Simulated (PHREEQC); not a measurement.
PHREEQC input (ion-association model, wateq4f.dat):

```
SOLUTION 1
  temp 25
  units mmol/kgw
  pH 7 charge
  Br 7.7
  K 7.7
  N(5) 0.56
  Ba 0.28
END
```

Output (species under 1e-10 mol/kgw left out):

```
Initial solution 1.

-----------------------------Solution composition------------------------------

	Elements           Molality       Moles

	Ba                2.800e-04   2.800e-04
	Br                7.700e-03   7.700e-03
	K                 7.700e-03   7.700e-03
	N(5)              5.600e-04   5.600e-04

----------------------------Description of solution----------------------------

                                       pH  =   6.997      Charge balance
                                       pe  =   4.000
                        Activity of water  =   1.000
                 Ionic strength (mol/kgw)  =   8.540e-03
                       Mass of water (kg)  =   1.000e+00
                 Total alkalinity (eq/kg)  =   2.722e-20
                       Temperature (°C)  =  25.00
                  Electrical balance (eq)  =   7.939e-15
 Percent error, 100*(Cat-|An|)/(Cat+|An|)  =   0.00
                               Iterations  =   4
                                  Total H  = 1.110124e+02
                                  Total O  = 5.550790e+01

----------------------------Distribution of species----------------------------

                                               Log       Log       Log    mole V
   Species          Molality    Activity  Molality  Activity     Gamma  cm³/mol

   H+              1.097e-07   1.007e-07    -6.960    -6.997    -0.037      0.00
   OH-             1.096e-07   9.937e-08    -6.960    -7.003    -0.043     (0)
   H2O             5.551e+01   9.997e-01     1.744    -0.000     0.000     18.07
Ba            2.800e-04
   Ba+2            2.800e-04   1.921e-04    -3.553    -3.717    -0.164     (0)
Br            7.700e-03
   Br-             7.700e-03   6.993e-03    -2.114    -2.155    -0.042     (0)
K             7.700e-03
   K+              7.700e-03   6.983e-03    -2.114    -2.156    -0.042     (0)
N(5)          5.600e-04
   NO3-            5.600e-04   5.070e-04    -3.252    -3.295    -0.043     (0)

------------------------------Saturation indices-------------------------------

  Phase               SI** log IAP   log K(298 K,   1 atm)

  H2(g)           -21.99    -25.14   -3.15  H2
  H2O(g)           -1.51     -0.00    1.51  H2O
  O2(g)           -39.20    -42.09   -2.89  O2

**For a gas, SI = log10(fugacity). Fugacity = pressure * phi / 1 atm.
  For ideal gases, phi = 1.
```

Precipitation was switched off in this run. Rows of some solids may be left out of the saturation table. The pe isn't typed and stays at its default of 4, so the indices of metals, sulfur and redox gases mean little.
